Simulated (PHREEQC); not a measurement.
PHREEQC input (ion-association model, phreeqc.dat):

```
SOLUTION 1
  temp 25
  units mmol/kgw
  pH 7 charge
  Cl 17.4
  Cu(2) 8.7
  B 1.6
  F 6.4
END
```

Output (species under 1e-12 mol/kgw left out):

```
Initial solution 1.

-----------------------------Solution composition------------------------------

	Elements           Molality       Moles

	B                 1.600e-03   1.600e-03
	Cl                1.740e-02   1.740e-02
	Cu(2)             8.700e-03   8.700e-03
	F                 6.400e-03   6.400e-03

----------------------------Description of solution----------------------------

                                       pH  =   2.767      Charge balance
                                       pe  =   4.000
    Specific Conductance (µS/cm,  25°C)  = 2582
                        Density (g/cm³)  =   0.99825
                               Volume (L)  =   1.00312
                        Activity of water  =   0.999
                 Ionic strength (mol/kgw)  =   2.743e-02
                       Mass of water (kg)  =   1.000e+00
                 Total alkalinity (eq/kg)  =  -6.400e-03
                       Temperature (°C)  =  25.00
                  Electrical balance (eq)  =   1.588e-14
 Percent error, 100*(Cat-|An|)/(Cat+|An|)  =   0.00
                               Iterations  =   8
                                  Total H  = 1.110194e+02
                                  Total O  = 5.550889e+01

----------------------------Distribution of species----------------------------

                                               Log       Log       Log    mole V
   Species          Molality    Activity  Molality  Activity     Gamma  cm³/mol

   H+              1.949e-03   1.711e-03    -2.710    -2.767    -0.057      0.00
   OH-             6.963e-12   5.913e-12   -11.157   -11.228    -0.071     -3.95
   H2O             5.551e+01   9.994e-01     1.744    -0.000     0.000     18.07
B             1.600e-03
   H3BO3           8.187e-04   8.239e-04    -3.087    -3.084     0.003     39.23
   BF4-            6.243e-04   5.335e-04    -3.205    -3.273    -0.068     (0)
   BF3OH-          9.868e-05   8.432e-05    -4.006    -4.074    -0.068     (0)
   BF2(OH)2-       5.795e-05   4.952e-05    -4.237    -4.305    -0.068     (0)
   BF(OH)3-        3.483e-07   2.976e-07    -6.458    -6.526    -0.068     (0)
   H2BO3-          3.243e-10   2.771e-10    -9.489    -9.557    -0.068     (0)
Cl            1.740e-02
   Cl-             1.718e-02   1.462e-02    -1.765    -1.835    -0.070     18.20
   CuCl+           2.155e-04   1.837e-04    -3.666    -3.736    -0.069      0.77
   CuCl2           1.433e-06   1.443e-06    -5.844    -5.841     0.003     31.02
   CuCl3-          8.780e-11   7.484e-11   -10.056   -10.126    -0.069     (0)
Cu(2)         8.700e-03
   Cu+2            8.393e-03   4.668e-03    -2.076    -2.331    -0.255    -26.24
   CuCl+           2.155e-04   1.837e-04    -3.666    -3.736    -0.069      0.77
   CuF+            9.020e-05   7.707e-05    -4.045    -4.113    -0.068     (0)
   CuCl2           1.433e-06   1.443e-06    -5.844    -5.841     0.003     31.02
   CuOH+           3.200e-08   2.727e-08    -7.495    -7.564    -0.069     (0)
   Cu2(OH)2+2      6.104e-10   3.255e-10    -9.214    -9.487    -0.273     (0)
   CuCl3-          8.780e-11   7.484e-11   -10.056   -10.126    -0.069     (0)
   Cu(OH)2         3.308e-11   3.329e-11   -10.480   -10.478     0.003     (0)
F             6.400e-03
   HF              2.313e-03   2.328e-03    -2.636    -2.633     0.003     12.50
   F-              1.068e-03   9.073e-04    -2.971    -3.042    -0.071     -1.19
   BF4-            6.243e-04   5.335e-04    -3.205    -3.273    -0.068     (0)
   BF3OH-          9.868e-05   8.432e-05    -4.006    -4.074    -0.068     (0)
   CuF+            9.020e-05   7.707e-05    -4.045    -4.113    -0.068     (0)
   BF2(OH)2-       5.795e-05   4.952e-05    -4.237    -4.305    -0.068     (0)
   HF2-            9.483e-06   8.103e-06    -5.023    -5.091    -0.068     22.19
   BF(OH)3-        3.483e-07   2.976e-07    -6.458    -6.526    -0.068     (0)

------------------------------Saturation indices-------------------------------

  Phase               SI** log IAP   log K(298 K,   1 atm)

  H2(g)           -13.58    -16.68   -3.10  H2
  H2O(g)           -1.50     -0.00    1.50  H2O
  O2(g)           -56.12    -59.01   -2.89  O2

**For a gas, SI = log10(fugacity). Fugacity = pressure * phi / 1 atm.
  For ideal gases, phi = 1.
```

Precipitation was switched off in this run. Real BF4- forms and hydrolyses slowly; the run takes it at equilibrium. Rows of some solids may be left out of the saturation table. The pe isn't typed and stays at its default of 4, so the indices of metals, sulfur and redox gases mean little. The printed conductance leaves out ions that have no diffusion coefficient in the database.
